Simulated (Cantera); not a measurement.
Predominance diagram of Cr at 1850 K against the partial pressures of O2 and N2 (log10, bar). Source: NASA polynomial tables (part measured, part estimated), evaluated in Cantera. Candidates: Cr(s), CrN(s), Cr2N(s), Cr2O3(s). Only these pure phases compete in this equilibrium. 

```
log p(N2) \ log p(O2)
        columns: -23, -21.8, -20.6, -19.4, -18.2, -16.9, -15.7, -14.5, -13.3, -12.1, -10.9, -9.7, -8.5, -7.3, -6.1, -4.8, -3.6, -2.4, -1.2, 0
      1  A A A A A A A A A A B B B B B B B B B B
    0.1  C C C C C C C C C B B B B B B B B B B B
   -0.8  C C C C C C C C C B B B B B B B B B B B
   -1.8  C C C C C C C C C B B B B B B B B B B B
   -2.7  C C C C C C C C C B B B B B B B B B B B
   -3.6  C C C C C C C C C B B B B B B B B B B B
   -4.5  C C C C C C C C C B B B B B B B B B B B
   -5.5  C C C C C C C C C B B B B B B B B B B B
   -6.4  C C C C C C C C C B B B B B B B B B B B
   -7.3  C C C C C C C C C B B B B B B B B B B B
   -8.2  C C C C C C C C C B B B B B B B B B B B
   -9.2  C C C C C C C C C B B B B B B B B B B B
  -10.1  C C C C C C C C C B B B B B B B B B B B
    -11  C C C C C C C C C B B B B B B B B B B B
```

A: Cr2N(s); B: Cr2O3(s); C: Cr(s).
